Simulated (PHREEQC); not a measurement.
PHREEQC input (ion-association model, phreeqc.dat):

```
SOLUTION_MASTER_SPECIES
  Tma  Tma+  0  Tma  74.145  # tetramethylammonium, taken as a free cation
SOLUTION_SPECIES
  Tma+ = Tma+
    -log_k 0
    -gamma 4.0 0
SOLUTION 1
  temp 25
  units mol/kgw
  pH 7 charge
  Tma 0.0082
  C(4) 0.080019
  K 0.16
END
```

Output (species under 1e-10 mol/kgw left out):

```
Initial solution 1.

-----------------------------Solution composition------------------------------

	Elements           Molality       Moles

	C(4)              8.002e-02   8.002e-02
	K                 1.600e-01   1.600e-01
	Tma               8.200e-03   8.200e-03

----------------------------Description of solution----------------------------

                                       pH  =  11.800      Charge balance
                                       pe  =   4.000
    Specific Conductance (µS/cm,  25°C)  = 17305
                        Density (g/cm³)  =   1.00760
                               Volume (L)  =   1.00419
                        Activity of water  =   0.996
                 Ionic strength (mol/kgw)  =   2.472e-01
                       Mass of water (kg)  =   1.000e+00
                 Total alkalinity (eq/kg)  =   1.682e-01
                       Total CO2 (mol/kg)  =   8.002e-02
                       Temperature (°C)  =  25.00
                  Electrical balance (eq)  =  -1.055e-15
 Percent error, 100*(Cat-|An|)/(Cat+|An|)  =  -0.00
                               Iterations  =   9
                                  Total H  = 1.110227e+02
                                  Total O  = 5.575549e+01

----------------------------Distribution of species----------------------------

                                               Log       Log       Log    mole V
   Species          Molality    Activity  Molality  Activity     Gamma  cm³/mol

   OH-             9.215e-03   6.355e-03    -2.036    -2.197    -0.161     -3.40
   H2O             5.551e+01   9.956e-01     1.744    -0.002     0.000     18.07
C(4)          8.002e-02
   CO3-2           7.897e-02   2.283e-02    -1.103    -1.642    -0.539     -3.40
   HCO3-           1.053e-03   7.719e-04    -2.978    -3.112    -0.135     25.69
   CO2             2.611e-09   2.764e-09    -8.583    -8.558     0.025     34.43
K             1.600e-01
   K+              1.600e-01   1.113e-01    -0.796    -0.954    -0.158      9.38
Tma           8.200e-03
   Tma+            8.200e-03   5.760e-03    -2.086    -2.240    -0.153     (0)

------------------------------Saturation indices-------------------------------

  Phase               SI** log IAP   log K(298 K,   1 atm)

  CO2(g)           -7.09     -8.56   -1.47  CO2
  H2(g)           -31.65    -34.75   -3.10  H2
  H2O(g)           -1.50     -0.00    1.50  H2O
  O2(g)           -19.99    -22.88   -2.89  O2

**For a gas, SI = log10(fugacity). Fugacity = pressure * phi / 1 atm.
  For ideal gases, phi = 1.
```

No solid was allowed to form. (CH3)4N+ isn't in the database: it is added as a free cation with an ion size of 4 Å. Rows of some solids may be left out of the saturation table. The pe isn't typed and stays at its default of 4, so the indices of metals, sulfur and redox gases mean little. The printed conductance leaves out ions that have no diffusion coefficient in the database.
